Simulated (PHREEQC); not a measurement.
0.022 g of hydrous ferric oxide (600 m²/g; 0.2 weak and 0.005 strong sites per Fe, Dzombak-Morel constants, diffuse double layer) in 1 kg of water with 0.005 mol/kgw of an inert sodium salt and 3.5e-07 mol CdCl2 and 3.8e-07 mol MgCl2, at 25 °C; the pH is set by adding NaOH or the inert anion's acid. Oxygen is held at 0.21 atm. CO2 from the air is kept out. No solid was allowed to form.

Base run: PHREEQC, ion-association model, wateq4f.dat. Each further column changes one thing. The table gives Cd sorbed (%).

```json
[
 {"pH": "3", "base": "0.0", "no electrostatic term (-no_edl)": "0.0", "background salt from 0.005 to 0.0005 mol/kgw": "0.0", "oxide from 0.022 to 0.11 g/kgw": "0.0", "1.3e-05 mol/kgw CuSO4 added": "0.0"},
 {"pH": "4", "base": "0.0", "no electrostatic term (-no_edl)": "0.0", "background salt from 0.005 to 0.0005 mol/kgw": "0.0", "oxide from 0.022 to 0.11 g/kgw": "0.0", "1.3e-05 mol/kgw CuSO4 added": "0.0"},
 {"pH": "5", "base": "0.0", "no electrostatic term (-no_edl)": "0.1", "background salt from 0.005 to 0.0005 mol/kgw": "0.0", "oxide from 0.022 to 0.11 g/kgw": "0.2", "1.3e-05 mol/kgw CuSO4 added": "0.0"},
 {"pH": "6", "base": "2.4", "no electrostatic term (-no_edl)": "11.4", "background salt from 0.005 to 0.0005 mol/kgw": "___", "oxide from 0.022 to 0.11 g/kgw": "___", "1.3e-05 mol/kgw CuSO4 added": "0.1"},
 {"pH": "7", "base": "60.7", "no electrostatic term (-no_edl)": "___", "background salt from 0.005 to 0.0005 mol/kgw": "___", "oxide from 0.022 to 0.11 g/kgw": "___", "1.3e-05 mol/kgw CuSO4 added": "2.0"},
 {"pH": "8", "base": "99.1", "no electrostatic term (-no_edl)": "99.3", "background salt from 0.005 to 0.0005 mol/kgw": "99.3", "oxide from 0.022 to 0.11 g/kgw": "99.9", "1.3e-05 mol/kgw CuSO4 added": "54.3"},
 {"pH": "9", "base": "100.0", "no electrostatic term (-no_edl)": "99.9", "background salt from 0.005 to 0.0005 mol/kgw": "100.0", "oxide from 0.022 to 0.11 g/kgw": "100.0", "1.3e-05 mol/kgw CuSO4 added": "___"},
 {"pH": "10", "base": "100.0", "no electrostatic term (-no_edl)": "99.9", "background salt from 0.005 to 0.0005 mol/kgw": "100.0", "oxide from 0.022 to 0.11 g/kgw": "100.0", "1.3e-05 mol/kgw CuSO4 added": "100.0"},
 {"pH": "11", "base": "100.0", "no electrostatic term (-no_edl)": "___", "background salt from 0.005 to 0.0005 mol/kgw": "100.0", "oxide from 0.022 to 0.11 g/kgw": "100.0", "1.3e-05 mol/kgw CuSO4 added": "100.0"}
]
```

**Question.** Fill in the missing entries.

**Answer.** 
- 6, background salt from 0.005 to 0.0005 mol/kgw: 2.3
- 6, oxide from 0.022 to 0.11 g/kgw: 10.9
- 7, no electrostatic term (-no_edl): 87.5
- 7, background salt from 0.005 to 0.0005 mol/kgw: 63.0
- 7, oxide from 0.022 to 0.11 g/kgw: 89.9
- 9, 1.3e-05 mol/kgw CuSO4 added: 98.9
- 11, no electrostatic term (-no_edl): 97.6

The oxide is taken as insoluble; below pH 4 it would dissolve. The database's constant for dissolved Cu(OH)2 is higher than later reviews accept.
